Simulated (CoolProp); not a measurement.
The fluid at 293.15 K and 13.1 MPa is throttled through a valve to 2.26 MPa with no heat exchange. The same conditions are run with several fluids, on thermodynamics alone (safety and materials aside).

Model: reference Helmholtz-energy equation of state of each fluid (cis-2-butene: Lemmon 2005; c-C4F8 (RC318): Platzer 1990; 1-butene: Lemmon 2005; chloromethane (R40): Thol 2014; sulfur dioxide: Gao 2016), in CoolProp. The equations of Platzer and Polt are older, rougher fits.

| fluid | temperature change (K) | final density (kg/m³) |
|---|---|---|
| cis-2-butene | ___ | ___ |
| c-C4F8 (RC318) | ___ | ___ |
| 1-butene | +3.6 | ___ |
| chloromethane (R40) | +3.0 | ___ |
| sulfur dioxide | ___ | ___ |

Q: What belongs in the gaps?

A: 
- cis-2-butene, temperature change (K): +3.8
- cis-2-butene, final density (kg/m³): 620
- c-C4F8 (RC318), temperature change (K): +2.3
- c-C4F8 (RC318), final density (kg/m³): 1520
- 1-butene, final density (kg/m³): 594
- chloromethane (R40), final density (kg/m³): 920
- sulfur dioxide, temperature change (K): +2.5
- sulfur dioxide, final density (kg/m³): 1380
